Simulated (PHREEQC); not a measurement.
Model water analysis in mg/kgw, 24 °C, pH 5.55:

| constituent | mg/kgw |
|---|---|
| Na | 1230 |
| K | 77.7 |
| Ca | 298 |
| Mg | 189 |
| Cl | 2200 |
| S(6) as SO4 | 1230 |
| Alkalinity as HCO3 | 11.3 |
| Ba | 2.75 |

Valence states are taken as typed.

Model: Pitzer model, pitzer.dat, run in PHREEQC.

ionic strength: 0.115 mol/kgw
specific conductance: 8610 µS/cm
density: 1.002 g/cm³
osmotic coefficient: 0.883
charge-balance error: -1.1 %

```json
[
 {"species": "Cl-", "molality": "0.0621", "activity": "0.0470", "log γ": "-0.120"},
 {"species": "Na+", "molality": "0.0535", "activity": "0.0418", "log γ": "-0.107"},
 {"species": "SO4-2", "molality": "0.0128", "activity": "0.00335", "log γ": "-0.582"},
 {"species": "Mg+2", "molality": "0.00778", "activity": "0.00265", "log γ": "-0.467"},
 {"species": "Ca+2", "molality": "0.00743", "activity": "0.00230", "log γ": "-0.509"},
 {"species": "K+", "molality": "0.00199", "activity": "0.00153", "log γ": "-0.114"}
]
```

No solid was allowed to form. Examples of supersaturated solids here: Barite. Others may be too.
